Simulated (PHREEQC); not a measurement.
Make-up at 25 °C: 0.0029 mol LiCl, 0.19 mol FeCl2 and 5.6e-07 mol H4SiO4 per kg of water. Closed to the air; pH follows from the charge balance.

Equilibrium calculation in PHREEQC: ion-association model, wateq4f.dat.

Question: Give the saturation index SI = log(IAP/K) of Chalcedony (SiO2), SiO2(a) (SiO2), Quartz (SiO2), before anything precipitates. Which could form?

Answer: Chalcedony -2.64; SiO2(a) -3.48; Quartz -2.21. All of them are undersaturated. (pH 5.42.)
